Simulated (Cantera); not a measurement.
## Premixed flame

A freely propagating, adiabatic, planar premixed flame of C₂H₆ : O₂ : N₂ = 1 : 2.92 : 12.5 (molar parts), equivalence ratio 1.2, unburnt at 400 K and 5.80 bar; mixture-averaged transport, grid criteria slope 0.08 and curve 0.16, no radiation.

Detailed kinetics in Cantera: GRI-Mech 3.0 (53 species, 325 reactions). Burning velocities carry a grid error of a few per cent, more on coarse grids.

| z (mm) | T (K) | u (m/s) | x C₂H₆ | x O₂ | x NO₂ | x OH | x CO | x H₂O |
|---|---|---|---|---|---|---|---|---|
| -0.325 | 401 | 0.300 | 0.0608 | 0.178 | <1e-8 | <1e-8 | 1.29e-5 | 9.13e-5 |
| -0.216 | 406 | 0.305 | 0.0606 | 0.177 | 3.10e-8 | <1e-8 | 0.000150 | 0.000869 |
| -0.162 | 424 | 0.320 | 0.0602 | 0.175 | 1.63e-7 | <1e-8 | 0.000681 | 0.00342 |
| -0.108 | 541 | 0.413 | 0.0572 | 0.164 | 1.29e-6 | <1e-8 | 0.00446 | 0.0173 |
| -0.0541 | 1017 | 0.798 | 0.0372 | 0.117 | 4.31e-6 | 1.84e-6 | 0.0231 | 0.0642 |
| -0.0271 | 1426 | 1.14 | 0.0142 | 0.0740 | 1.38e-6 | 7.28e-5 | 0.0424 | 0.101 |
| 0 | 1800 | 1.46 | 0.000643 | 0.0317 | 5.41e-8 | 0.000787 | 0.0601 | 0.132 |
| 0.0271 | 1970 | 1.59 | 1.56e-6 | 0.0103 | 1.29e-8 | 0.00221 | 0.0601 | 0.145 |
| 0.0541 | 2024 | 1.63 | <1e-8 | 0.00368 | 1.04e-8 | 0.00275 | 0.0543 | 0.148 |
| 0.108 | 2066 | 1.66 | <1e-8 | 0.00105 | <1e-8 | 0.00239 | 0.0490 | 0.148 |
| 0.216 | 2098 | 1.68 | <1e-8 | 0.000351 | <1e-8 | 0.00159 | 0.0475 | 0.150 |
| 0.433 | 2117 | 1.70 | <1e-8 | 0.000103 | <1e-8 | 0.000879 | 0.0475 | 0.151 |
| 0.866 | 2127 | 1.70 | <1e-8 | 2.64e-5 | <1e-8 | 0.000451 | 0.0476 | 0.152 |
x: mole fraction of selected species; z is measured from the peak of heat release.

- laminar burning velocity: 30.0 cm/s
- thermal thickness: 0.108 mm
- peak x(OH): 0.00276
- peak x(CO): 0.0620
- grid points: 154
